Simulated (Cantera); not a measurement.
**Reactions in the system Cr-N-O**

Source: NASA polynomial tables (part measured, part estimated), evaluated in Cantera. Values are per mole of reaction as written; species without (g) are pure solids or liquids, kept so even where they would boil at 1 bar.

5 O2(g) + 4 CrN ⇌ 4 NO(g) + 2 Cr2O3

```csv
T (K),ΔH° (kJ),ΔS° (J/K),ΔG° (kJ),log10 K
600,-1435.2,-170.1,-1333.2,116.06
650,-1435.0,-169.8,-1324.7,106.45
700,-1434.8,-169.5,-1316.2,98.21
750,-1434.6,-169.1,-1307.7,91.08
800,-1434.3,-168.8,-1299.3,84.83
850,-1434.1,-168.6,-1290.8,79.32
900,-1433.9,-168.3,-1282.4,74.43
950,-1433.8,-168.2,-1274.0,70.05
```

Cr2N ⇌ N(g) + 2 Cr

```json
[
 {"T (K)": "600", "ΔH° (kJ)": "597.6", "ΔS° (J/K)": "134.5", "ΔG° (kJ)": "517.0", "log10 K": "-45.00"},
 {"T (K)": "650", "ΔH° (kJ)": "597.4", "ΔS° (J/K)": "134.2", "ΔG° (kJ)": "510.2", "log10 K": "-41.00"},
 {"T (K)": "700", "ΔH° (kJ)": "597.2", "ΔS° (J/K)": "133.9", "ΔG° (kJ)": "503.5", "log10 K": "-37.57"},
 {"T (K)": "750", "ΔH° (kJ)": "597.0", "ΔS° (J/K)": "133.6", "ΔG° (kJ)": "496.9", "log10 K": "-34.60"},
 {"T (K)": "800", "ΔH° (kJ)": "596.8", "ΔS° (J/K)": "133.2", "ΔG° (kJ)": "490.2", "log10 K": "-32.00"},
 {"T (K)": "850", "ΔH° (kJ)": "596.5", "ΔS° (J/K)": "132.9", "ΔG° (kJ)": "483.5", "log10 K": "-29.71"},
 {"T (K)": "900", "ΔH° (kJ)": "596.2", "ΔS° (J/K)": "132.6", "ΔG° (kJ)": "476.9", "log10 K": "-27.68"},
 {"T (K)": "950", "ΔH° (kJ)": "595.9", "ΔS° (J/K)": "132.3", "ΔG° (kJ)": "470.3", "log10 K": "-25.86"}
]
```

Cr + 3 NO2(g) ⇌ CrO3(g) + 3 NO(g)

```json
[
 {"T (K)": "600", "ΔH° (kJ)": "-120.1", "ΔS° (J/K)": "158.3", "ΔG° (kJ)": "-215.1", "log10 K": "18.73"},
 {"T (K)": "650", "ΔH° (kJ)": "-120.2", "ΔS° (J/K)": "158.2", "ΔG° (kJ)": "-223.0", "log10 K": "17.92"},
 {"T (K)": "700", "ΔH° (kJ)": "-120.3", "ΔS° (J/K)": "158.0", "ΔG° (kJ)": "-230.9", "log10 K": "17.23"},
 {"T (K)": "750", "ΔH° (kJ)": "-120.5", "ΔS° (J/K)": "157.7", "ΔG° (kJ)": "-238.8", "log10 K": "16.63"},
 {"T (K)": "800", "ΔH° (kJ)": "-120.8", "ΔS° (J/K)": "157.4", "ΔG° (kJ)": "-246.7", "log10 K": "16.11"},
 {"T (K)": "850", "ΔH° (kJ)": "-121.1", "ΔS° (J/K)": "157.0", "ΔG° (kJ)": "-254.6", "log10 K": "15.64"},
 {"T (K)": "900", "ΔH° (kJ)": "-121.5", "ΔS° (J/K)": "156.6", "ΔG° (kJ)": "-262.4", "log10 K": "15.23"},
 {"T (K)": "950", "ΔH° (kJ)": "-121.9", "ΔS° (J/K)": "156.2", "ΔG° (kJ)": "-270.2", "log10 K": "14.86"}
]
```
